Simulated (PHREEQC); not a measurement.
A made-up water analysis in mg/kgw, 25 °C, pH 5.67, pe -0.7:

```
constituent           mg/kgw
------------------  --------
Na                      1.12
K                      0.709
Ca                     0.546
Mg                      1.08
Cl                      2.58
S(6) as SO4             1.82
Alkalinity as HCO3      4.47
Zn                   0.00276
Li                  0.000613
Ba                     0.379
```

Valence states are taken as typed.

Model: ion-association model, wateq4f.dat, run in PHREEQC.

Each row changes one thing in this solution. Precipitation was switched off in this run.

```json
[
 {"case": "as made", "CO2 (mol/kgw)": "0.000356", "HCO3- (mol/kgw)": "7.54e-5", "MgSO4 (mol/kgw)": "1.67e-7", "CaSO4 (mol/kgw)": "4.36e-8", "MgHCO3+ (mol/kgw)": "3.62e-8", "BaSO4 (mol/kgw)": "2.21e-8", "SI of Barite (BaSO4)": "-0.39", "SI of Gypsum (CaSO4:2H2O)": "-5.08"},
 {"case": "all concentrations times 4 at the same typed pH", "CO2 (mol/kgw)": "0.00137", "HCO3- (mol/kgw)": "0.000295", "MgSO4 (mol/kgw)": "2.23e-6", "CaSO4 (mol/kgw)": "5.81e-7", "MgHCO3+ (mol/kgw)": "5.23e-7", "BaSO4 (mol/kgw)": "2.93e-7", "SI of Barite (BaSO4)": "…", "SI of Gypsum (CaSO4:2H2O)": "-3.95"},
 {"case": "pH from 5.67 to 5.5 at the same alkalinity", "CO2 (mol/kgw)": "0.000533", "HCO3- (mol/kgw)": "…", "MgSO4 (mol/kgw)": "1.67e-7", "CaSO4 (mol/kgw)": "4.36e-8", "MgHCO3+ (mol/kgw)": "3.67e-8", "BaSO4 (mol/kgw)": "2.21e-8", "SI of Barite (BaSO4)": "-0.39", "SI of Gypsum (CaSO4:2H2O)": "-5.08"},
 {"case": "Alkalinity from 4.47 to 13.4 mg/kgw", "CO2 (mol/kgw)": "0.00104", "HCO3- (mol/kgw)": "…", "MgSO4 (mol/kgw)": "1.64e-7", "CaSO4 (mol/kgw)": "4.27e-8", "MgHCO3+ (mol/kgw)": "1.05e-7", "BaSO4 (mol/kgw)": "2.16e-8", "SI of Barite (BaSO4)": "-0.39", "SI of Gypsum (CaSO4:2H2O)": "-5.09"},
 {"case": "S(6) from 1.82 to 5.46 mg/kgw", "CO2 (mol/kgw)": "0.000355", "HCO3- (mol/kgw)": "7.54e-5", "MgSO4 (mol/kgw)": "4.88e-7", "CaSO4 (mol/kgw)": "1.28e-7", "MgHCO3+ (mol/kgw)": "3.56e-8", "BaSO4 (mol/kgw)": "…", "SI of Barite (BaSO4)": "…", "SI of Gypsum (CaSO4:2H2O)": "-4.61"},
 {"case": "temperature from 25 to 75 °C at the same typed pH", "CO2 (mol/kgw)": "0.000331", "HCO3- (mol/kgw)": "7.53e-5", "MgSO4 (mol/kgw)": "4.83e-7", "CaSO4 (mol/kgw)": "6.27e-8", "MgHCO3+ (mol/kgw)": "5.47e-8", "BaSO4 (mol/kgw)": "2.13e-8", "SI of Barite (BaSO4)": "-0.83", "SI of Gypsum (CaSO4:2H2O)": "-4.96"}
]
```

Problem. Fill in the missing entries.

Solution. 
- all concentrations times 4 at the same typed pH, SI of Barite (BaSO4): +0.74
- pH from 5.67 to 5.5 at the same alkalinity, HCO3- (mol/kgw): 7.64e-5
- Alkalinity from 4.47 to 13.4 mg/kgw, HCO3- (mol/kgw): 0.000222
- S(6) from 1.82 to 5.46 mg/kgw, BaSO4 (mol/kgw): 6.40e-8
- S(6) from 1.82 to 5.46 mg/kgw, SI of Barite (BaSO4): +0.08

Some of these states are supersaturated (in Barite, for instance). Constants without temperature data keep their 25 °C values here.
